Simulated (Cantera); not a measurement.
An isothermal, constant-pressure homogeneous reactor starts with C2H6 : O2 : N2 = 0.017 : 0.017 : 1 (molar parts), equivalence ratio 3.5, at 1525 K and 5.50 bar.

Detailed kinetics in Cantera: GRI-Mech 3.0 (53 species, 325 reactions).

x: mole fraction; the columns are a selection and need not sum to one.

```
t (s)       x C2H6      x O2    x C2H2     x CH3     x CH4    x H2O2
--------  --------  --------  --------  --------  --------  --------
4.00e-6     0.0162    0.0164   1.90e-8  0.000202   2.24e-5   3.13e-9
1.23e-5     0.0147    0.0162   5.77e-6  0.000340  0.000178   2.35e-7
3.80e-5    0.00847    0.0148  0.000226  0.000348  0.000942   6.46e-7
0.000117  0.000526   0.00755   0.00258  0.000231   0.00280   2.40e-7
0.000360   9.21e-5   0.00278   0.00450   8.36e-5   0.00334   2.80e-8
0.00111          ?         ?   0.00521         ?   0.00345         ?
0.00342    1.27e-5  0.000471   0.00543   1.77e-5   0.00349   1.85e-9
0.0105     4.12e-6  0.000145   0.00544   8.57e-6   0.00351  3.49e-10
0.0324     1.75e-6   2.33e-5   0.00543   5.20e-6   0.00348  3.93e-11
0.0999     1.32e-6   3.14e-7   0.00546   4.45e-6   0.00335    <1e-12
0.308      1.05e-6    <1e-12   0.00554   3.96e-6   0.00303    <1e-12
0.948            ?    <1e-12   0.00561         ?         ?    <1e-12
2.92       4.34e-7    <1e-12   0.00532   2.45e-6   0.00196    <1e-12
9.00       3.20e-7    <1e-12   0.00427   2.06e-6   0.00174    <1e-12
```

Task: What belongs in the gaps?

Result: 
- 0.00111, x C2H6: 3.50e-5
- 0.00111, x O2: 0.00119
- 0.00111, x CH3: 3.75e-5
- 0.00111, x H2O2: 7.33e-9
- 0.948, x C2H6: 6.85e-7
- 0.948, x CH3: 3.16e-6
- 0.948, x CH4: 0.00247
